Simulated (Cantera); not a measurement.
Source: NASA polynomial tables (part measured, part estimated), evaluated in Cantera. Values are per mole of reaction as written; species without (g) are pure solids or liquids, kept so even where they would boil at 1 bar. TiO: taken at fixed stoichiometry.

Between 1298 and 2048 K, where is each reaction favourable under standard conditions?
- 2 NO2(g) + 8 TiO(g) → 4 Ti2O3 + N2(g)
- 3 TiO + 2 NO(g) → Ti3O5 + 2 N(g)
- Ti + 3 Ti3O5 → 5 Ti2O3


- 2 NO2(g) + 8 TiO(g) → 4 Ti2O3 + N2(g): ΔG° is -4350 kJ at 1298 K and -3212 kJ at 2048 K; it stays negative (K > 1). ΔH° is -6224 kJ and ΔS° -1471 J/K at 2048 K.
- 3 TiO + 2 NO(g) → Ti3O5 + 2 N(g): ΔG° is 6 kJ at 1298 K and 44 kJ at 2048 K; it stays positive (K < 1). ΔH° is -182 kJ and ΔS° -110 J/K at 2048 K.
- Ti + 3 Ti3O5 → 5 Ti2O3: ΔG° is -166 kJ at 1298 K and -147 kJ at 2048 K; it stays negative (K > 1). ΔH° is -221 kJ and ΔS° -36 J/K at 2048 K.
